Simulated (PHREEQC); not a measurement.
Synthetic water in mg/L, 25 °C, pH 7.46, pe 9.3: Na 19.6; K 0.00105; Ca 40.7; Mg 11.6; Cl 58.7; S(6) as SO4 82.4; Alkalinity as HCO3 27.2; Si as SiO2 0.655; Ba 0.162; N(5) as NO3 0.0837; Cu(2) 0.19; Zn 4.46; Sr 0.254.

Valence states are taken as typed.

The numbers come from PHREEQC with the ion-association model, wateq4f.dat.

Give the saturation index SI = log(IAP/K) of Atacamite (Cu2(OH)3Cl), Quartz (SiO2), Brochantite (Cu4(OH)6SO4), before anything precipitates. Which could form?

Atacamite -1.52; Quartz -0.98; Brochantite -1.33. All of them are undersaturated. (pH 7.46.)

The database's constant for dissolved Cu(OH)2 is higher than later reviews accept.

A positive SI says that a solid can form, not how fast.
